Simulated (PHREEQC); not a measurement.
Part of a PHREEQC output (ion-association model, wateq4f.dat) (species under 1e-09 mol/kgw left out):

```
Initial solution 1.

-----------------------------Solution composition------------------------------

	Elements           Molality       Moles

	B                 1.300e-01   1.300e-01
	Cl                2.900e-02   2.900e-02
	F                 8.220e-03   8.220e-03
	Si                6.200e-04   6.200e-04

----------------------------Description of solution----------------------------

                                       pH  =   1.577      Charge balance
                                       pe  =   4.000
                        Activity of water  =   0.997
                 Ionic strength (mol/kgw)  =   3.059e-02
                       Mass of water (kg)  =   1.000e+00
                 Total alkalinity (eq/kg)  =  -3.722e-02
                       Temperature (°C)  =  59.00
                  Electrical balance (eq)  =   2.676e-13
 Percent error, 100*(Cat-|An|)/(Cat+|An|)  =   0.00
                               Iterations  =  10
                                  Total H  = 1.114348e+02
                                  Total O  = 5.589503e+01

----------------------------Distribution of species----------------------------

                                               Log       Log       Log    mole V
   Species          Molality    Activity  Molality  Activity     Gamma  cm³/mol

   H+              3.059e-02   2.649e-02    -1.514    -1.577    -0.062      0.00
   H2O             5.551e+01   9.967e-01     1.744    -0.001     0.000     18.31
B             1.300e-01
   H3BO3           1.285e-01   1.294e-01    -0.891    -0.888     0.003     (0)
   BF4-            9.467e-04   7.818e-04    -3.024    -3.107    -0.083     (0)
   BF2(OH)2-       3.580e-04   2.957e-04    -3.446    -3.529    -0.083     (0)
   BF3OH-          2.331e-04   1.925e-04    -3.632    -3.716    -0.083     (0)
   BF(OH)3-        3.352e-06   2.768e-06    -5.475    -5.558    -0.083     (0)
   H2BO3-          5.939e-09   4.904e-09    -8.226    -8.309    -0.083     (0)
Cl            2.900e-02
   Cl-             2.900e-02   2.420e-02    -1.538    -1.616    -0.079     (0)
F             8.220e-03
   HF              2.953e-03   2.974e-03    -2.530    -2.527     0.003     (0)
   BF4-            9.467e-04   7.818e-04    -3.024    -3.107    -0.083     (0)
   BF2(OH)2-       3.580e-04   2.957e-04    -3.446    -3.529    -0.083     (0)
   BF3OH-          2.331e-04   1.925e-04    -3.632    -3.716    -0.083     (0)
   F-              4.684e-05   3.904e-05    -4.329    -4.408    -0.079     (0)
   H2F2            6.227e-06   6.271e-06    -5.206    -5.203     0.003     (0)
   BF(OH)3-        3.352e-06   2.768e-06    -5.475    -5.558    -0.083     (0)
   HF2-            6.119e-07   5.100e-07    -6.213    -6.292    -0.079     (0)
   SiF6-2          1.984e-07   1.006e-07    -6.702    -6.997    -0.295     (0)
Si            6.200e-04
   H4SiO4          6.198e-04   6.242e-04    -3.208    -3.205     0.003     (0)
   SiF6-2          1.984e-07   1.006e-07    -6.702    -6.997    -0.295     (0)

------------------------------Saturation indices-------------------------------

  Phase               SI** log IAP   log K(332 K,   1 atm)

  Chalcedony       -0.00     -3.20   -3.20  SiO2
  Cristobalite     -0.03     -3.20   -3.17  SiO2
  H2(g)           -11.15    -14.44   -3.28  H2
  H2O(g)           -0.72     -0.00    0.72  H2O
  O2(g)           -50.60    -53.66   -3.06  O2
  Quartz            0.33     -3.20   -3.53  SiO2
  Silicagel        -0.52     -3.20   -2.68  SiO2
  SiO2(a)          -0.74     -3.20   -2.46  SiO2

**For a gas, SI = log10(fugacity). Fugacity = pressure * phi / 1 atm.
  For ideal gases, phi = 1.
```

Question: What share of the F does its main species hold, and what mean charge does dissolved F carry?

Answer: BF4- holds 46 % of the F; over all its species the charge per F is -0.19.

This is a speciation only: nothing precipitates in the calculation. The solution is supersaturated, for example in Quartz (slow to form), so a real one may precipitate; this is no full list. At this temperature some constants are extrapolated from 25 °C, and those without enthalpy data are left unchanged. SiF6-2 is the database's only silicon fluoride. Real BF4- forms and hydrolyses slowly; the run takes it at equilibrium. Rows of some solids may be left out of the saturation table. The pe isn't typed and stays at its default of 4, so the indices of metals, sulfur and redox gases mean little. Solids whose constants lack an enthalpy keep their 25 °C log K in the table.
